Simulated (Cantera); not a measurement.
A perfectly stirred reactor is fed with 9.12 % C₂H₆, 24.5 % O₂, 66.3 % N₂, equivalence ratio 1.3, at 7500 Torr; it is adiabatic with a 773 K inlet, and is followed from long to short residence time, starting on the burning branch (τ in s: 0.055, 0.03, 0.016, 0.0086, 0.0047, 0.0025, 0.0013, 0.00073, 0.00039, 0.00021, 0.00011, 6.1e-05, 3.3e-05).

Detailed kinetics in Cantera: GRI-Mech 3.0 (53 species, 325 reactions).

One state of this run: T (K) = 2657; x C₂H₆ = 8.11e-6; x O₂ = 0.00269; x H₂O₂ = 4.11e-7; x CO₂ = 0.0653; x HCO = 3.27e-6; x C₂H = 7.16e-7; x HCN = 2.81e-5. x: mole fraction; the columns are a selection and need not sum to one.

Problem. Which value of τ (s) does it belong to?
A. 6.1e-5
B. 0.00011
C. 3.3e-5
D. 0.016

Solution. B, 0.00011
